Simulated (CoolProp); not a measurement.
A single-stage vapour-compression cycle with R1123: evaporating at 230.15 K (dew point), condensing at 276.15 K (bubble point), superheat 0 K, subcooling 2 K, compressor efficiency 0.6, no pressure losses. Each further row changes one setting.

The numbers come from the reference Helmholtz-energy equation of state, Akasaka 2020 in CoolProp.

```json
[
 {"case": "as stated", "cooling COP": "2.39", "pressure ratio": "4.96", "discharge temperature (K)": "318.1", "refrigerating effect (kJ/kg)": "151", "volumetric capacity (kJ/m³)": "1650"},
 {"case": "evaporating temperature 235.15 K", "cooling COP": "2.81", "pressure ratio": "?", "discharge temperature (K)": "312.2", "refrigerating effect (kJ/kg)": "153", "volumetric capacity (kJ/m³)": "2040"},
 {"case": "condensing temperature 271.15 K", "cooling COP": "2.77", "pressure ratio": "?", "discharge temperature (K)": "309.9", "refrigerating effect (kJ/kg)": "158", "volumetric capacity (kJ/m³)": "1730"},
 {"case": "subcooling 7 K", "cooling COP": "?", "pressure ratio": "4.96", "discharge temperature (K)": "318.1", "refrigerating effect (kJ/kg)": "158", "volumetric capacity (kJ/m³)": "1730"},
 {"case": "superheat 10 K", "cooling COP": "2.38", "pressure ratio": "4.96", "discharge temperature (K)": "329.6", "refrigerating effect (kJ/kg)": "158", "volumetric capacity (kJ/m³)": "?"},
 {"case": "compressor efficiency 0.5", "cooling COP": "?", "pressure ratio": "4.96", "discharge temperature (K)": "330.9", "refrigerating effect (kJ/kg)": "151", "volumetric capacity (kJ/m³)": "1650"}
]
```

Task: Some entries are withheld; supply them.

Result: 
- evaporating temperature 235.15 K, pressure ratio: 4.03
- condensing temperature 271.15 K, pressure ratio: 4.29
- subcooling 7 K, cooling COP: 2.51
- superheat 10 K, volumetric capacity (kJ/m³): 1640
- compressor efficiency 0.5, cooling COP: 1.99
